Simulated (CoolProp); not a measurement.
A simple Rankine cycle with acetone: condensing at 327.15 K, boiler at 0.361 MPa, turbine inlet 386.9 K, turbine efficiency 0.75, pump efficiency 0.6, no recuperator. Each further row changes one setting.

The numbers come from the reference Helmholtz-energy equation of state, Lemmon 2006 in CoolProp. It is a short technical equation, of lower accuracy than the large ones.

```csv
case,thermal efficiency (%),net work (kJ/kg),heat in (kJ/kg),turbine exit temperature (K),volume ratio over the turbine
as stated,8.3,48.0,580,345.6,3.62
turbine inlet 406.9 K,8.4,51.5,616,366.3,3.61
condensing temperature 319.15 K,9.6,57.6,598,337.6,4.74
boiler pressure 0.253 MPa,6.3,36.7,587,357.4,2.56
turbine efficiency 0.65,7.2,41.5,580,349.7,3.68
```
